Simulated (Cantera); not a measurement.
Cantera with NASA thermochemical tables; ideal gases at 1 bar, condensed phases pure. Values are per mole of reaction as written; species without (g) are pure solids or liquids, kept so even where they would boil at 1 bar.

HgO + H₂(g) → H₂O(g) + Hg(g)

```tsv
T (K)	ΔH° (kJ)	ΔS° (J/K)	ΔG° (kJ)	log10 K
300	-89.7	162.7	-138.5	24.12
398	-91.7	156.9	-154.2	20.23
448	-92.9	154.2	-161.9	18.88
498	-94.1	151.6	-169.6	17.79
548	___	___	___	___
598	___	___	___	___
648	___	___	___	___
698	-99.3	142.8	-199.0	14.89
748	-100.7	140.9	-206.1	14.39
```

Problem. What belongs in the gaps?

Solution. 
- 548, ΔH° (kJ): -95.4
- 548, ΔS° (J/K): 149.2
- 548, ΔG° (kJ): -177.1
- 548, log10 K: 16.88
- 598, ΔH° (kJ): -96.7
- 598, ΔS° (J/K): 146.9
- 598, ΔG° (kJ): -184.5
- 598, log10 K: 16.12
- 648, ΔH° (kJ): -98.0
- 648, ΔS° (J/K): 144.8
- 648, ΔG° (kJ): -191.8
- 648, log10 K: 15.46
